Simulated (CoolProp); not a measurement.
Vapour-liquid equilibrium of R125 (1) + CF3OCH3 (HFE-143m) (2) at 306.4 K; x and y are mole fractions of (1).

Model: multi-fluid Helmholtz-energy mixture model, Lemmon 2005 and Akasaka 2012; pair parameters Bell 2016, in CoolProp.

```csv
x,bubble pressure (kPa),y at the bubble point,dew pressure at overall composition x (kPa),liquid density (mol/L)
0.05,766.0,0.089,747.8,10.60
0.15,849.5,0.249,795.7,10.52
0.25,937.2,0.385,850.3,10.43
0.35,1029,0.503,913.0,10.34
0.45,?,0.605,985.5,10.24
0.55,1221,0.694,1070,10.13
0.65,1322,0.774,?,10.01
0.75,1426,0.845,1290,?
0.85,1533,0.910,?,9.726
0.95,1645,0.971,1605,9.562
```

Question: Fill in the missing entries.

Answer: 
- 0.45, bubble pressure (kPa): 1123
- 0.65, dew pressure at overall composition x (kPa): 1171
- 0.75, liquid density (mol/L): 9.874
- 0.85, dew pressure at overall composition x (kPa): 1433

No azeotrope shows between x = 0.05 and 0.95.

Pair parameters are fitted to limited data, so mixtures are less certain than the pure fluids.
